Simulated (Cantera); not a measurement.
Cantera with NASA thermochemical tables; ideal gases at 1 bar, condensed phases pure. Values are per mole of reaction as written; species without (g) are pure solids or liquids, kept so even where they would boil at 1 bar. TiO: taken at fixed stoichiometry.

Question: Between 300 and 2673 K, where is each reaction favourable under standard conditions?
- Ti₃O₅ → 3 TiO(g) + O₂(g)
- 2 TiO + N(g) → NO₂(g) + 2 Ti

Answer: 
- Ti₃O₅ → 3 TiO(g) + O₂(g): ΔG° is 2390 kJ at 300 K and 865 kJ at 2673 K; it stays positive (K < 1). ΔH° is 2244 kJ and ΔS° 516 J/K at 2673 K.
- 2 TiO + N(g) → NO₂(g) + 2 Ti: ΔG° is 623 kJ at 300 K and 523 kJ at 2673 K; it stays positive (K < 1). ΔH° is 546 kJ and ΔS° 9 J/K at 2673 K.
